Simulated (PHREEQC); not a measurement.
Dissolve 0.037 mol/kgw KCl, 0.0004 mol/kgw NaAlO2 and 0.092 mol/kgw BaCl2 at 65 °C. Closed to the air; pH follows from the charge balance.

All values are PHREEQC results (ion-association model, phreeqc.dat), not measurements.

### Question
Give the saturation index SI = log(IAP/K) of Gibbsite (Al(OH)3), Sylvite (KCl), Halite (NaCl), before anything precipitates. Which could form?

### Answer
Gibbsite +2.10; Sylvite -3.52; Halite -5.98. Supersaturated: Gibbsite. (pH 7.25.)

Constants without temperature data keep their 25 °C values here.

A positive SI says that a solid can form, not how fast.
